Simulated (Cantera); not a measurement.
An isothermal, constant-pressure homogeneous reactor starts with 2.23 % C2H6, 0.757 % O2, 97.0 % N2, at 1375 K and 3300 Torr.

Computed with Cantera and GRI-Mech 3.0 (53 species, 325 reactions). GRI-Mech 3.0 stops at C3 and has no aromatics, soot or wall deposition, so with more carbon than oxygen in the feed, carbon stays in small species such as C2H2 where larger ones or solid carbon would form.

### Question
Predict: x(C2H6) at 2.00 s; x(CH2O) at 2.00 s; x(CO) at 2.00 s; x(CH4) at 2.00 s.

### Answer
| Quantity | Value |
|---|---|
| x(C2H6) at 2.00 s | 4.63e-6 (gas-phase equilibrium 1.61e-6) |
| x(CH2O) at 2.00 s | 3.33e-9 (gas-phase equilibrium 1.19e-9) |
| x(CO) at 2.00 s | 0.00911 (gas-phase equilibrium 0.0145) |
| x(CH4) at 2.00 s | 0.00647 (gas-phase equilibrium 0.00576) |
